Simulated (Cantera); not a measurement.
Charge: 1 mol SiC, 0.53 mol O2, 440 mol H2.

Points: T (K) = 1073, 1173, 1273, 1373, 1473, 1573, 1673, 1773, 1873, 1973, 2073, 2173, 2273; P (Pa) = 0.1, 0.75, 5.6, 42, 320, 2400, 18000, 130000, 1e+06.

Cantera's Mixture.equilibrate('TP', solver="vcs", rtol=1e-11, max_steps=5000) on the NASA tables stopped like this:

```
ERROR: FAILURE its = 5001!

*******************************************************************************
CanteraError thrown by MultiPhase::equilibrate:
VCS solver failed. Return code: -1
*******************************************************************************
```

**Question.** What got this run through?

**Answer.** One answer among several that fit: The failure is numerical, not chemical. The same input converged with solver="gibbs", rtol=1e-10, max_steps=50000, and the result passed a check of the equilibrium conditions:
```
   1073        0.1  SiC(b)
   1173        0.1  SiC(b)
   1273        0.1  SiC(b)
   1373        0.1  SiC(b)
   1473        0.1  SiC(b)
   1573        0.1  gas only
   1673        0.1  gas only
   1773        0.1  gas only
   1873        0.1  gas only
   1973        0.1  gas only
   2073        0.1  gas only
   2173        0.1  gas only
   2273        0.1  gas only
   1073       0.75  SiC(b) + SiO2(hqz)
   1173       0.75  SiC(b)
   1273       0.75  SiC(b)
   1373       0.75  SiC(b)
   1473       0.75  SiC(b)
   1573       0.75  SiC(b)
   1673       0.75  gas only
   1773       0.75  gas only
   1873       0.75  gas only
   1973       0.75  gas only
   2073       0.75  gas only
   2173       0.75  gas only
   2273       0.75  gas only
   1073        5.6  SiC(b) + SiO2(hqz)
   1173        5.6  SiC(b)
   1273        5.6  SiC(b)
   1373        5.6  SiC(b)
   1473        5.6  SiC(b)
   1573        5.6  SiC(b)
   1673        5.6  SiC(b)
   1773        5.6  gas only
   1873        5.6  gas only
   1973        5.6  gas only
   2073        5.6  gas only
   2173        5.6  gas only
   2273        5.6  gas only
   1073         42  SiC(b) + SiO2(hqz)
   1173         42  SiC(b) + SiO2(hqz)
   1273         42  SiC(b)
   1373         42  SiC(b)
   1473         42  SiC(b)
   1573         42  SiC(b)
   1673         42  SiC(b)
   1773         42  SiC(b)
   1873         42  gas only
   1973         42  gas only
   2073         42  gas only
   2173         42  gas only
   2273         42  gas only
   1073        320  C(gr) + SiC(b) + SiO2(hqz)
   1173        320  SiC(b) + SiO2(hqz)
   1273        320  SiC(b) + SiO2(hqz)
   1373        320  SiC(b)
   1473        320  SiC(b)
   1573        320  SiC(b)
   1673        320  SiC(b)
   1773        320  SiC(b)
   1873        320  SiC(b)
   1973        320  gas only
   2073        320  gas only
   2173        320  gas only
   2273        320  gas only
   1073       2400  C(gr) + SiC(b) + SiO2(hqz)
   1173       2400  SiC(b) + SiO2(hqz)
   1273       2400  SiC(b) + SiO2(hqz)
   1373       2400  SiC(b) + SiO2(hqz)
   1473       2400  SiC(b)
   1573       2400  SiC(b)
   1673       2400  SiC(b)
   1773       2400  SiC(b)
   1873       2400  SiC(b)
   1973       2400  SiC(b)
   2073       2400  SiC(b)
   2173       2400  gas only
   2273       2400  gas only
   1073    1.8e+04  SiC(b) + SiO2(hqz)
   1173    1.8e+04  SiC(b) + SiO2(hqz)
   1273    1.8e+04  SiC(b) + SiO2(hqz)
   1373    1.8e+04  SiC(b) + SiO2(hqz)
   1473    1.8e+04  SiC(b) + SiO2(hqz)
   1573    1.8e+04  SiC(b)
   1673    1.8e+04  SiC(b)
   1773    1.8e+04  SiC(b)
   1873    1.8e+04  SiC(b)
   1973    1.8e+04  SiC(b)
   2073    1.8e+04  SiC(b)
   2173    1.8e+04  SiC(b)
   2273    1.8e+04  gas only
   1073    1.3e+05  SiC(b) + SiO2(hqz)
   1173    1.3e+05  SiC(b) + SiO2(hqz)
   1273    1.3e+05  SiC(b) + SiO2(hqz)
   1373    1.3e+05  SiC(b) + SiO2(hqz)
   1473    1.3e+05  SiC(b) + SiO2(hqz)
   1573    1.3e+05  SiC(b) + SiO2(hqz)
   1673    1.3e+05  SiC(b)
   1773    1.3e+05  SiC(b)
   1873    1.3e+05  SiC(b)
   1973    1.3e+05  SiC(b)
   2073    1.3e+05  SiC(b)
   2173    1.3e+05  SiC(b)
   2273    1.3e+05  SiC(b)
   1073      1e+06  SiC(b) + SiO2(hqz)
   1173      1e+06  SiC(b) + SiO2(hqz)
   1273      1e+06  SiC(b) + SiO2(hqz)
   1373      1e+06  SiC(b) + SiO2(hqz)
   1473      1e+06  SiC(b) + SiO2(hqz)
   1573      1e+06  SiC(b) + SiO2(hqz)
   1673      1e+06  SiC(b) + SiO2(hqz)
   1773      1e+06  SiC(b)
   1873      1e+06  SiC(b)
   1973      1e+06  SiC(b)
   2073      1e+06  SiC(b)
   2173      1e+06  SiC(b)
   2273      1e+06  SiC(b)
```

The gas is ideal and each condensed phase is pure. Mutual solubility and eutectic melting of coexisting phases are not modelled. The tables hold silica as quartz up to 1696 K and as liquid above; real silica turns to tridymite and cristobalite and melts near 1996 K.
